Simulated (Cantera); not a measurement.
Standard-state values (1 bar) from the NASA 1993 polynomials, evaluated with Cantera. Values are per mole of reaction as written; species without (g) are pure solids or liquids, kept so even where they would boil at 1 bar.

CaS + 3 CaF₂ ⇌ 4 Ca + SF₆(g), with ΔH° = 2930.3 kJ and ΔS° = 199.1 J/K at 300 K.

Problem. How far is the shortcut ΔG° ≈ ΔH°(300 K) − T·ΔS°(300 K) from the full temperature-dependent value at 525, 575, 625, 675, 725, 775, 825, 875 K?

Solution. 
```csv
T (K),shortcut (kJ),full (kJ),difference (kJ),difference in log10 K
525,2825.8,2829.2,-3.4,0.34
575,2815.9,2820.6,-4.7,0.43
625,2805.9,2812.2,-6.2,0.52
675,2796.0,2803.8,-7.8,0.61
725,2786.0,2795.5,-9.5,0.68
775,2776.1,2787.1,-11.0,0.74
825,2766.1,2778.8,-12.7,0.80
875,2756.2,2770.7,-14.5,0.86
```
The shortcut ignores the heat-capacity change of the reaction.
